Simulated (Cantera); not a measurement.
# CH3SiCl3 + H2 (silicon carbide growth)

A closed system holds: 1 mol CH3SiCl3, a varied amount of H2, equilibrated at 0.320 bar.

Equilibrium computed with Cantera from the NASA thermochemical tables; the gas is ideal and each condensed phase is pure. Candidate condensed phases: C, C6H6, C7H8, C8H18, Si, SiC; 109 gas species. The feed counts by its element totals alone. The tables' values for SiCl3 are old estimates. Rates play no part.

Stable condensed phases:

```
T in °C \ n(H2) in mol
           25   51  100  210  420  860 1700
   2202     A    A    A    B    B    B    B
   2152     A    A    A    B    B    B    B
   2102     A    A    A    A    B    B    B
   2052     A    A    A    A    A    B    B
   2002     A    A    A    A    A    B    B
   1952     A    A    A    A    A    A    B
   1902     A    A    A    A    A    A    A
   1852     A    A    A    A    A    A    A
   1802     A    A    A    A    A    A    A
   1752     C    A    A    A    A    A    A
   1702     C    A    A    A    A    A    A
   1652     C    A    A    A    A    A    A
   1602     C    A    A    A    A    A    A
```

A: SiC; B: gas only; C: C + SiC.
